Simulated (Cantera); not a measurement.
Input (Python, Cantera):

```python
import numpy as np
import cantera as ct

gas = ct.Solution("gri30.yaml")
gas.TPX = 1200, 101325, {'C2H4': 0.0044, 'O2': 0.0082, 'N2': 1}
inlet = ct.Reservoir(gas, clone=True)

reactor = ct.IdealGasConstPressureReactor(gas, energy="off", clone=False)
exhaust = ct.Reservoir(gas, clone=True)
tau = [0.99, 0.42, 0.18, 0.078, 0.033, 0.014, 0.0061][0]
for a, b in ((inlet, reactor), (reactor, exhaust)):
    ct.MassFlowController(a, b, mdot=lambda t: reactor.mass / tau)
net = ct.ReactorNet([reactor])
show = ['C2H4', 'O2', 'CO', 'CH4', 'HCN', 'CH3']

rows = []
print(f"{'tau/s':>10s}{'T/K':>9s}" + "".join(f"{s:>11s}" for s in show))
for tau in [0.99, 0.42, 0.18, 0.078, 0.033, 0.014, 0.0061]:
    net.initial_time = 0.0
    net.advance(30 * tau)
    before = gas.X
    net.advance(40 * tau)
    drift = np.max(np.abs(gas.X - before) / (gas.X + 1e-9))
    rows.append([gas.T, *gas[show].X, drift])
    print(f"{tau:10.3e}{gas.T:9.1f}" + "".join(f"{x:11.3e}" for x in gas[show].X))
```

Output:

```
     tau/s      T/K       C2H4         O2         CO        CH4        HCN        CH3
 9.900e-01   1200.0  1.871e-04  5.033e-04  5.263e-03  1.977e-04  2.839e-07  4.377e-06
 4.200e-01   1200.0  2.567e-04  7.589e-04  5.414e-03  2.211e-04  2.769e-07  6.457e-06
 1.800e-01   1200.0  3.576e-04  1.144e-03  5.494e-03  2.546e-04  2.308e-07  9.452e-06
 7.800e-02   1200.0  5.103e-04  1.694e-03  5.448e-03  2.934e-04  1.699e-07  1.358e-05
 3.300e-02   1200.0  7.536e-04  2.447e-03  5.182e-03  3.265e-04  1.149e-07  1.919e-05
 1.400e-02   1200.0  1.106e-03  3.341e-03  4.642e-03  3.347e-04  7.686e-08  2.603e-05
 6.100e-03   1200.0  1.546e-03  4.264e-03  3.891e-03  3.095e-04  5.320e-08  3.342e-05
```

Detailed kinetics in Cantera: GRI-Mech 3.0 (53 species, 325 reactions). GRI-Mech 3.0 was tuned for natural gas; its chemistry of ethylene as a main component is partial and can be far from experiment.
